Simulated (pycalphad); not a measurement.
CALPHAD calculation (pycalphad, COST 507 light-alloy database (1999)), 1 atm. No gas phase is included, though pure Mn would boil below 2077 °C. The data set is of 1999 and partly superseded. Diffusion is slow at the low end, where real alloys seldom reach equilibrium.

Molar enthalpy of Si-31.42Mn (at.%) in equilibrium (SER reference):

```csv
T (°C),H (kJ/mol),phases
2077,77.70,liquid
1977,74.33,liquid
1877,70.95,liquid
1777,67.58,liquid
1677,64.21,liquid
1577,60.83,liquid
1477,57.46,liquid
1377,54.09,liquid
1277,50.70,liquid
1227,49.00,liquid
1177,47.33,liquid
1127,9.50,MN11SI19 + diamond (Si)
1077,8.09,MN11SI19 + diamond (Si)
977,5.34,MN11SI19 + diamond (Si)
877,2.69,MN11SI19 + diamond (Si)
777,0.12,MN11SI19 + diamond (Si)
677,-2.36,MN11SI19 + diamond (Si)
577,-4.77,MN11SI19 + diamond (Si)
477,-7.10,MN11SI19 + diamond (Si)
377,-9.37,MN11SI19 + diamond (Si)
277,-11.61,MN11SI19 + diamond (Si)
```

Cooling from 1177 °C to 1127 °C, across the freezing range, releases 37.8 kJ/mol, or 1040 J/g. The slope is 34 J/(mol K) in the liquid and 28 J/(mol K) just below the solidus, where it includes any heat of precipitation. Liquidus 1163 °C, solidus 1144 °C. Changes were sought between steps of 50 K, so a narrower field can be missed.

Database names, with the compositions (at.%) that they take in these runs: MN11SI19: Si 63 Mn 37.
